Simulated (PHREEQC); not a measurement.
Part of a PHREEQC output (ion-association model, phreeqc.dat) (species under 1e-09 mol/kgw left out):

```
Initial solution 1.

-----------------------------Solution composition------------------------------

	Elements           Molality       Moles

	F                 9.290e-01   9.290e-01
	K                 8.300e-01   8.300e-01

----------------------------Description of solution----------------------------

                                       pH  =   4.273      Charge balance
                                       pe  =   4.000
    Specific Conductance (µS/cm,  20°C)  = 59971
                        Density (g/cm³)  =   1.03851
                               Volume (L)  =   1.01126
                        Activity of water  =   0.971
                 Ionic strength (mol/kgw)  =   8.301e-01
                       Mass of water (kg)  =   1.000e+00
                 Total alkalinity (eq/kg)  =  -9.900e-02
                       Temperature (°C)  =  20.00
                  Electrical balance (eq)  =  -1.916e-09
 Percent error, 100*(Cat-|An|)/(Cat+|An|)  =  -0.00
                               Iterations  =   7
                                  Total H  = 1.111114e+02
                                  Total O  = 5.550622e+01

----------------------------Distribution of species----------------------------

                                               Log       Log       Log    mole V
   Species          Molality    Activity  Molality  Activity     Gamma  cm³/mol

   H+              7.120e-05   5.339e-05    -4.148    -4.273    -0.125      0.00
   H2O             5.551e+01   9.713e-01     1.744    -0.013     0.000     18.05
F             9.290e-01
   F-              7.585e-01   4.514e-01    -0.120    -0.345    -0.225     -0.60
   HF2-            7.161e-02   5.493e-02    -1.145    -1.260    -0.115     22.60
   HF              2.732e-02   3.307e-02    -1.564    -1.481     0.083     12.26
K             8.300e-01
   K+              8.300e-01   5.084e-01    -0.081    -0.294    -0.213      9.59

------------------------------Saturation indices-------------------------------

  Phase               SI** log IAP   log K(293 K,   1 atm)

  H2(g)           -16.58    -19.67   -3.09  H2
  H2O(g)           -1.65     -0.01    1.63  H2O
  O2(g)           -51.85    -54.70   -2.85  O2

**For a gas, SI = log10(fugacity). Fugacity = pressure * phi / 1 atm.
  For ideal gases, phi = 1.
```

Q: What share of the F does its main species hold, and what mean charge does dissolved F carry?

A: F- holds 82 % of the F; over all its species the charge per F is -0.89.

Precipitation was switched off in this run. Caution: at this ionic strength the ion-association model is outside its range; a Pitzer model would be the better tool where its parameters exist. Rows of some solids may be left out of the saturation table. The pe isn't typed and stays at its default of 4, so the indices of metals, sulfur and redox gases mean little. The printed conductance leaves out ions that have no diffusion coefficient in the database.
